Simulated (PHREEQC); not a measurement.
PHREEQC input (ion-association model, wateq4f.dat):

```
SOLUTION 1
  temp 20
  units mol/kgw
  pH 7 charge
  F 0.655
  Si 0.098
  B 0.0025
  Cl 0.18
END
```

Output (species under 1e-10 mol/kgw left out):

```
Initial solution 1.

-----------------------------Solution composition------------------------------

	Elements           Molality       Moles

	B                 2.500e-03   2.500e-03
	Cl                1.800e-01   1.800e-01
	F                 6.550e-01   6.550e-01
	Si                9.800e-02   9.800e-02

----------------------------Description of solution----------------------------

                                       pH  =   0.537      Charge balance
                                       pe  =   4.000
                        Activity of water  =   0.988
                 Ionic strength (mol/kgw)  =   4.767e-01
                       Mass of water (kg)  =   1.000e+00
                 Total alkalinity (eq/kg)  =  -8.350e-01
                       Temperature (°C)  =  20.00
                  Electrical balance (eq)  =  -2.759e-11
 Percent error, 100*(Cat-|An|)/(Cat+|An|)  =  -0.00
                               Iterations  =  14
                                  Total H  = 1.114480e+02
                                  Total O  = 5.550624e+01

----------------------------Distribution of species----------------------------

                                               Log       Log       Log    mole V
   Species          Molality    Activity  Molality  Activity     Gamma  cm³/mol

   H+              3.787e-01   2.906e-01    -0.422    -0.537    -0.115      0.00
   H2O             5.551e+01   9.879e-01     1.744    -0.005     0.000     18.05
B             2.500e-03
   BF4-            2.482e-03   1.485e-03    -2.605    -2.828    -0.223     (0)
   BF3OH-          1.687e-05   1.009e-05    -4.773    -4.996    -0.223     (0)
   H3BO3           1.176e-06   1.312e-06    -5.930    -5.882     0.048     (0)
   BF2(OH)2-       3.907e-07   2.338e-07    -6.408    -6.631    -0.223     (0)
   BF(OH)3-        1.010e-10   6.041e-11    -9.996   -10.219    -0.223     (0)
Cl            1.800e-01
   Cl-             1.800e-01   1.168e-01    -0.745    -0.932    -0.188     (0)
F             6.550e-01
   SiF6-2          9.800e-02   2.167e-02    -1.009    -1.664    -0.655     (0)
   HF              4.357e-02   4.862e-02    -1.361    -1.313     0.048     (0)
   H2F2            6.598e-03   7.363e-03    -2.181    -2.133     0.048     (0)
   BF4-            2.482e-03   1.485e-03    -2.605    -2.828    -0.223     (0)
   F-              1.910e-04   1.220e-04    -3.719    -3.914    -0.195     (0)
   HF2-            3.418e-05   2.182e-05    -4.466    -4.661    -0.195     (0)
   BF3OH-          1.687e-05   1.009e-05    -4.773    -4.996    -0.223     (0)
   BF2(OH)2-       3.907e-07   2.338e-07    -6.408    -6.631    -0.223     (0)
   BF(OH)3-        1.010e-10   6.041e-11    -9.996   -10.219    -0.223     (0)
Si            9.800e-02
   SiF6-2          9.800e-02   2.167e-02    -1.009    -1.664    -0.655     (0)
   H4SiO4          3.260e-07   3.639e-07    -6.487    -6.439     0.048     (0)

------------------------------Saturation indices-------------------------------

  Phase               SI** log IAP   log K(293 K,   1 atm)

  Chalcedony       -2.82     -6.43   -3.61  SiO2
  Cristobalite     -2.77     -6.43   -3.66  SiO2
  H2(g)            -9.07    -12.20   -3.13  H2
  H2O(g)           -1.65     -0.01    1.64  H2O
  O2(g)           -66.77    -69.63   -2.85  O2
  Quartz           -2.37     -6.43   -4.06  SiO2
  Silicagel        -3.35     -6.43   -3.07  SiO2
  SiO2(a)          -3.67     -6.43   -2.75  SiO2

**For a gas, SI = log10(fugacity). Fugacity = pressure * phi / 1 atm.
  For ideal gases, phi = 1.
```

This is a speciation only: nothing precipitates in the calculation. Complexes and solids missing from the database can't appear. SiF6-2 is the database's only silicon fluoride. Real BF4- forms and hydrolyses slowly; the run takes it at equilibrium. Rows of some solids may be left out of the saturation table. The pe isn't typed and stays at its default of 4, so the indices of metals, sulfur and redox gases mean little.
